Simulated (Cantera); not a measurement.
An adiabatic, constant-pressure homogeneous reactor starts with C2H4 : O2 : N2 = 1 : 3.33 : 12.5 (molar parts), equivalence ratio 0.90, at 1400 K and 3750 Torr. Integrator tolerance rtol = 1e-08.

Detailed kinetics in Cantera: GRI-Mech 3.0 (53 species, 325 reactions). GRI-Mech 3.0 was tuned for natural gas; its chemistry of ethylene as a main component is partial and can be far from experiment.

### Question
What does this change do: pressure from 3750 Torr to 10500 Torr?

### Answer
```
quantity                                                            before                                    after
---------------------------------  ---------------------------------------  ---------------------------------------
time of steepest temperature rise                                  19.1 µs                                  17.6 µs
temperature at 6.00 s                                               2855 K                                   2922 K
equilibrium temperature                                             2855 K                                   2922 K
x(C2H4) at 6.00 s                    <1e-12 (gas-phase equilibrium <1e-12)    <1e-12 (gas-phase equilibrium <1e-12)
x(O2) at 6.00 s                      0.0291 (gas-phase equilibrium 0.0291)    0.0266 (gas-phase equilibrium 0.0266)
x(NO2) at 6.00 s                   7.54e-6 (gas-phase equilibrium 7.54e-6)  1.20e-5 (gas-phase equilibrium 1.20e-5)
x(H2O) at 6.00 s                     0.0985 (gas-phase equilibrium 0.0985)      0.102 (gas-phase equilibrium 0.102)
x(HCO) at 6.00 s                   6.39e-8 (gas-phase equilibrium 6.39e-8)  9.80e-8 (gas-phase equilibrium 9.80e-8)
x(C2H2) at 6.00 s                    <1e-12 (gas-phase equilibrium <1e-12)    <1e-12 (gas-phase equilibrium <1e-12)
```
The pressure lies above the range GRI-Mech 3.0 was tuned for (to about 10 atm).

### Question
What does this change do: pressure from 3750 Torr to 9750 Torr?

### Answer
```
quantity                                                            before                                    after
---------------------------------  ---------------------------------------  ---------------------------------------
time of steepest temperature rise                                  19.1 µs                                  17.3 µs
temperature at 6.00 s                                               2855 K                                   2917 K
equilibrium temperature                                             2855 K                                   2917 K
x(C2H4) at 6.00 s                    <1e-12 (gas-phase equilibrium <1e-12)    <1e-12 (gas-phase equilibrium <1e-12)
x(O2) at 6.00 s                      0.0291 (gas-phase equilibrium 0.0291)    0.0268 (gas-phase equilibrium 0.0268)
x(NO2) at 6.00 s                   7.54e-6 (gas-phase equilibrium 7.54e-6)  1.16e-5 (gas-phase equilibrium 1.16e-5)
x(H2O) at 6.00 s                     0.0985 (gas-phase equilibrium 0.0985)      0.101 (gas-phase equilibrium 0.101)
x(HCO) at 6.00 s                   6.39e-8 (gas-phase equilibrium 6.39e-8)  9.52e-8 (gas-phase equilibrium 9.52e-8)
x(C2H2) at 6.00 s                    <1e-12 (gas-phase equilibrium <1e-12)    <1e-12 (gas-phase equilibrium <1e-12)
```
The pressure lies above the range GRI-Mech 3.0 was tuned for (to about 10 atm).
